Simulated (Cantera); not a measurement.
A closed system holds: 1 mol Ti(NMe2)4, 120 mol H2, 0.16 mol C3H8, equilibrated at 1400 Pa.

Cantera equilibrium calculation (NASA polynomials, part measured and part estimated; ideal gas, pure solids and liquids). Candidate condensed phases: C, C6H6, C7H8, C8H18, Ti, TiC, TiN; 93 gas species. The feed counts by its element totals alone. Mutual solubility and eutectic melting of coexisting phases are not modelled. TiN, TiC: taken at fixed stoichiometry. Condensed phases not in the tables: solid solutions among these carbides, nitrides and lower oxides. Kinetics and transport are ignored.

x: gas mole fraction; n: condensed amount in mol.

| T (K) | x H2 | x H | x N2 | x HCN | x C2H2 (acetylene) | n C(graphite) | n TiN(s) | n TiC(s) |
|---|---|---|---|---|---|---|---|---|
| 1200 | 0.989 | 1.66e-6 | 0.0112 | 7.84e-6 | 1.02e-7 | 8.45 | 1.00 | 0 |
| 1300 | 0.985 | 9.28e-6 | 0.0147 | 2.49e-5 | 5.68e-7 | 7.51 | 0.0498 | 0.950 |
| 1400 | 0.985 | 4.08e-5 | 0.0148 | 6.00e-5 | 2.48e-6 | 7.46 | 0 | 1.00 |
| 1500 | 0.985 | 0.000148 | 0.0148 | 0.000128 | 8.89e-6 | 7.46 | 0 | 1.00 |
| 1600 | 0.985 | 0.000456 | 0.0147 | 0.000246 | 2.71e-5 | 7.44 | 0 | 1.00 |
| 1700 | 0.984 | 0.00124 | 0.0146 | 0.000439 | 7.22e-5 | 7.40 | 0 | 1.00 |
| 1800 | 0.982 | [?] | 0.0145 | [?] | [?] | 7.33 | 0 | 1.00 |
| 1900 | 0.978 | 0.00663 | 0.0142 | 0.00115 | 0.000373 | 7.22 | 0 | 1.000 |
| 2000 | 0.970 | 0.0135 | 0.0139 | 0.00171 | 0.000745 | 7.03 | 0 | 1.000 |
| 2100 | 0.957 | [?] | 0.0134 | [?] | [?] | 6.75 | 0 | 1.000 |
| 2200 | 0.935 | 0.0460 | 0.0127 | 0.00329 | 0.00240 | 6.33 | 0 | 1.000 |

**Question.** Complete the blanks.

**Answer.** 
- 2100, x H: 0.0258
- 2100, x HCN: 0.00243
- 2100, x C2H2 (acetylene): 0.00138
- 1800, x H: 0.00300
- 1800, x HCN: 0.000731
- 1800, x C2H2 (acetylene): 0.000172
